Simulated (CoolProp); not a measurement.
The fluid at 293.15 K and 0.0963 MPa expands adiabatically to 0.00675 MPa with isentropic efficiency 0.85. The same conditions are run with several fluids, on thermodynamics alone (safety and materials aside).

Model: reference Helmholtz-energy equation of state of each fluid (R404A: Lemmon 2003; CHF3 (R23): Penoncello 2003; isobutane: Bücker 2006), in CoolProp. Blends and air are pseudo-pure fits.

```json
[
 {"fluid": "R404A", "work (kJ/kg)": "48.6", "final temperature (K)": "230.2", "final density (kg/m³)": "0.345"},
 {"fluid": "CHF3 (R23)", "work (kJ/kg)": "62.2", "final temperature (K)": "196.7", "final density (kg/m³)": "0.290"},
 {"fluid": "isobutane", "work (kJ/kg)": "82.6", "final temperature (K)": "236.3", "final density (kg/m³)": "0.200"}
]
```
